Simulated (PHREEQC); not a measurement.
Predominance of Zn at 25 °C: total Zn 0.0007 mol/kgw, S(6) 0.0035, in an inert sodium salt; pH is set by adding NaOH or an inert acid, and the ionic strength runs from 0.12 to 0.73 mol/kgw over the map. No CO2 enters from the air. The second axis is log10 of total P in mol/kgw; Zn is present as Zn, under 0.21 atm of O2. Solids allowed: Zincite(c), Zn4(OH)6SO4, Zn3(PO4)2:4w, Goslarite. Others were left out.  Each point names the form that holds most of the Zn.

All values are PHREEQC results (ion-association model, wateq4f.dat), not measurements.

```
log total P | pH from 4 to 13 in steps of 0.56
  -1.2 | B  B  B  C  C  C  C  C  C  C  A  A  A  A  A  A  A
 -1.53 | B  B  B  C  C  C  C  C  C  C  A  A  A  A  A  A  A
 -1.87 | B  B  B  B  C  C  C  C  C  A  A  A  A  A  A  A  A
  -2.2 | B  B  B  B  C  C  C  C  C  A  A  A  A  A  A  A  A
 -2.53 | B  B  B  B  C  C  C  C  C  A  A  A  A  A  A  A  A
 -2.87 | B  B  B  B  B  C  C  C  A  A  A  A  A  A  A  A  A
  -3.2 | B  B  B  B  B  C  C  C  A  A  A  A  A  A  A  A  A
 -3.53 | B  B  B  B  B  B  C  A  A  A  A  A  A  A  A  A  A
 -3.87 | B  B  B  B  B  B  B  A  A  A  A  A  A  A  A  A  A
  -4.2 | B  B  B  B  B  B  B  A  A  A  A  A  A  A  A  A  A
 -4.53 | B  B  B  B  B  B  B  A  A  A  A  A  A  A  A  A  A
 -4.87 | B  B  B  B  B  B  B  A  A  A  A  A  A  A  A  A  A
  -5.2 | B  B  B  B  B  B  B  A  A  A  A  A  A  A  A  A  A
```

Key: A = Zincite(c) (solid), B = Zn+2, C = Zn3(PO4)2:4w (solid).

Phases and species missing from the database can't appear, and slow reactions may keep a real system off this map. H3PO4, which wateq4f.dat lacks, is added to it with the constant of phreeqc.dat. The database has no phosphate complexes of Zn.
